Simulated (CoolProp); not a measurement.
A single-stage vapour-compression cycle with the fluid: evaporating at 229.15 K (dew point), condensing at 289.15 K (bubble point), superheat 0 K, subcooling 2 K, compressor efficiency 0.65, no pressure losses. The same conditions are run with several fluids, on thermodynamics alone (safety and materials aside).

Values from CoolProp's reference Helmholtz-energy equation of state of each fluid (trans-2-butene: Lemmon 2005; nitrous oxide: Lemmon 2006; R227EA: Lemmon 2016; CH2F2 (R32): Tillner-Roth 1997; CHF3 (R23): Penoncello 2003; R142b: Lemmon 2006).

Q: Rank trans-2-butene, nitrous oxide, R227EA, CH2F2 (R32), CHF3 (R23), R142b by cooling COP, highest first.

A: trans-2-butene (2.03), R142b (2.01), CH2F2 (R32) (1.89), R227EA (1.74), nitrous oxide (1.60), CHF3 (R23) (1.47)

```
fluid           pressure ratio  discharge temperature (K)  refrigerating effect (kJ/kg)  volumetric capacity (kJ/m³)
--------------  --------------  -------------------------  ----------------------------  ---------------------------
trans-2-butene            14.1                      336.0                           318                          117
nitrous oxide             5.67                      383.5                           198                         4180
R227EA                    13.3                      297.7                          80.1                          187
CH2F2 (R32)               8.94                      404.0                           275                         1170
CHF3 (R23)                6.21                      351.8                           111                         2850
R142b                     13.3                      338.9                           171                          174
```
